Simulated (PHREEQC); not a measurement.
Predominance of S at 10 °C: total S 0.0002 mol/kgw, in an inert sodium salt; pH is set by adding NaOH or an inert acid, and the ionic strength runs from 0.10 to 0.23 mol/kgw over the map. No CO2 enters from the air. The second axis is pe, inside the stability field of water, with full redox equilibrium. Only these solids could form: Mirabilite, Sulfur. The polysulfide entries of wateq4f.dat were taken out for this run. Each point names the form that holds most of the S.

Computed with PHREEQC (ion-association model, wateq4f.dat).

Problem. At pe = 9.5, how does the predominant form change with pH (grid from 1 to 11, step 1)?

Solution. HSO4- at pH 1; SO4-2 at pH 2 to 11.

Problem. At pe = 17, how does the predominant form change with pH (grid from 1 to 4, step 1)?

Solution. HSO4- at pH 1; SO4-2 at pH 2 to 4.

Phases and species missing from the database can't appear, and slow reactions may keep a real system off this map. Constants without temperature data keep their 25 °C values here.
